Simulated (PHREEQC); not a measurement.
Part of a PHREEQC output (ion-association model, phreeqc.dat) (species under 1e-09 mol/kgw left out):

```
Initial solution 1.

-----------------------------Solution composition------------------------------

	Elements           Molality       Moles

	C(4)              1.000e-04   1.000e-04
	K                 1.780e-03   1.780e-03
	N(-3)             9.300e-02   9.300e-02
	Si                7.900e-04   7.900e-04

----------------------------Description of solution----------------------------

                                       pH  =  11.231      Charge balance
                                       pe  =   4.000
    Specific Conductance (µS/cm,  25°C)  = 557
                        Density (g/cm³)  =   0.99652
                               Volume (L)  =   1.00526
                        Activity of water  =   0.998
                 Ionic strength (mol/kgw)  =   2.889e-03
                       Mass of water (kg)  =   1.000e+00
                 Total alkalinity (eq/kg)  =   9.478e-02
                       Total CO2 (mol/kg)  =   1.000e-04
                       Temperature (°C)  =  25.00
                  Electrical balance (eq)  =   2.387e-14
 Percent error, 100*(Cat-|An|)/(Cat+|An|)  =   0.00
                               Iterations  =   9
                                  Total H  = 1.112967e+02
                                  Total O  = 5.551150e+01

----------------------------Distribution of species----------------------------

                                               Log       Log       Log    mole V
   Species          Molality    Activity  Molality  Activity     Gamma  cm³/mol

   OH-             1.825e-03   1.720e-03    -2.739    -2.764    -0.026     -4.08
   H2O             5.551e+01   9.983e-01     1.744    -0.001     0.000     18.07
C(4)          1.000e-04
   CO3-2           9.047e-05   7.184e-05    -4.044    -4.144    -0.100     -5.19
   HCO3-           9.533e-06   8.999e-06    -5.021    -5.046    -0.025     24.71
K             1.780e-03
   K+              1.780e-03   1.677e-03    -2.750    -2.775    -0.026      9.03
N(-3)         9.300e-02
   NH3             9.199e-02   9.205e-02    -1.036    -1.036     0.000     24.42
   NH4+            1.008e-03   9.489e-04    -2.997    -3.023    -0.026     17.98
Si            7.900e-04
   H3SiO4-         7.515e-04   7.084e-04    -3.124    -3.150    -0.026     27.99
   H4SiO4          2.821e-05   2.822e-05    -4.550    -4.549     0.000     52.08
   H2SiO4-2        1.033e-05   8.203e-06    -4.986    -5.086    -0.100     (0)

------------------------------Saturation indices-------------------------------

  Phase               SI** log IAP   log K(298 K,   1 atm)

  Chalcedony       -1.00     -4.55   -3.55  SiO2
  CO2(g)           -8.46     -9.92   -1.47  CO2
  H2(g)           -30.51    -33.61   -3.10  H2
  H2O(g)           -1.50     -0.00    1.50  H2O
  NH3(g)           -2.83     -1.04    1.80  NH3
  O2(g)           -22.26    -25.16   -2.89  O2
  Quartz           -0.57     -4.55   -3.98  SiO2
  SiO2(a)          -1.84     -4.55   -2.71  SiO2

**For a gas, SI = log10(fugacity). Fugacity = pressure * phi / 1 atm.
  For ideal gases, phi = 1.
```

Question: What share of the Si does its main species hold, and what mean charge does dissolved Si carry?

Answer: H3SiO4- holds 95 % of the Si; over all its species the charge per Si is -0.98.

No solid was allowed to form. Rows of some solids may be left out of the saturation table. The pe isn't typed and stays at its default of 4, so the indices of metals, sulfur and redox gases mean little. The printed conductance leaves out ions that have no diffusion coefficient in the database.
